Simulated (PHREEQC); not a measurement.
Part of a PHREEQC output (ion-association model, wateq4f.dat) (species under 1e-09 mol/kgw left out):

```
Initial solution 1.

-----------------------------Solution composition------------------------------

	Elements           Molality       Moles

	C(4)              2.400e-01   2.400e-01
	Na                4.811e-01   4.811e-01
	S(6)              1.100e-03   1.100e-03

----------------------------Description of solution----------------------------

                                       pH  =  11.271      Charge balance
                                       pe  =   4.000
                        Activity of water  =   0.990
                 Ionic strength (mol/kgw)  =   4.313e-01
                       Mass of water (kg)  =   1.000e+00
                 Total alkalinity (eq/kg)  =   4.789e-01
                       Total CO2 (mol/kg)  =   2.400e-01
                       Temperature (°C)  =  25.00
                  Electrical balance (eq)  =  -1.848e-10
 Percent error, 100*(Cat-|An|)/(Cat+|An|)  =  -0.00
                               Iterations  =   9
                                  Total H  = 1.110193e+02
                                  Total O  = 5.623348e+01

----------------------------Distribution of species----------------------------

                                               Log       Log       Log    mole V
   Species          Molality    Activity  Molality  Activity     Gamma  cm³/mol

   OH-             2.868e-03   1.848e-03    -2.542    -2.733    -0.191     (0)
   H2O             5.551e+01   9.901e-01     1.744    -0.004     0.000     18.07
C(4)          2.400e-01
   NaCO3-          1.430e-01   1.001e-01    -0.845    -0.999    -0.155     (0)
   CO3-2           9.304e-02   2.238e-02    -1.031    -1.650    -0.619     (0)
   HCO3-           3.655e-03   2.559e-03    -2.437    -2.592    -0.155     (0)
   NaHCO3          3.132e-04   3.459e-04    -3.504    -3.461     0.043     (0)
   CO2             2.822e-08   3.117e-08    -7.549    -7.506     0.043     (0)
Na            4.811e-01
   Na+             3.375e-01   2.403e-01    -0.472    -0.619    -0.147     (0)
   NaCO3-          1.430e-01   1.001e-01    -0.845    -0.999    -0.155     (0)
   NaHCO3          3.132e-04   3.459e-04    -3.504    -3.461     0.043     (0)
   NaSO4-          2.998e-04   2.100e-04    -3.523    -3.678    -0.155     (0)
S(6)          1.100e-03
   SO4-2           8.002e-04   1.743e-04    -3.097    -3.759    -0.662     (0)
   NaSO4-          2.998e-04   2.100e-04    -3.523    -3.678    -0.155     (0)

------------------------------Saturation indices-------------------------------

  Phase               SI** log IAP   log K(298 K,   1 atm)

  CO2(g)           -6.04     -7.51   -1.47  CO2
  H2(g)           -30.54    -33.69   -3.15  H2
  H2O(g)           -1.51     -0.00    1.51  H2O
  Mirabilite       -3.93     -5.04   -1.11  Na2SO4:10H2O
  Nahcolite        -2.66     -3.21   -0.55  NaHCO3
  Natron           -1.62     -2.93   -1.31  Na2CO3:10H2O
  O2(g)           -22.11    -25.01   -2.89  O2
  Thenardite       -4.82     -5.00   -0.18  Na2SO4
  Thermonatrite    -3.02     -2.89    0.12  Na2CO3:H2O
  Trona            -5.31     -6.11   -0.80  NaHCO3:Na2CO3:2H2O

**For a gas, SI = log10(fugacity). Fugacity = pressure * phi / 1 atm.
  For ideal gases, phi = 1.
```

Q: What share of the C does its main species hold, and what mean charge does dissolved C carry?

A: NaCO3- holds 60 % of the C; over all its species the charge per C is -1.39.

Precipitation was switched off in this run. Rows of some solids may be left out of the saturation table. The pe isn't typed and stays at its default of 4, so the indices of metals, sulfur and redox gases mean little.
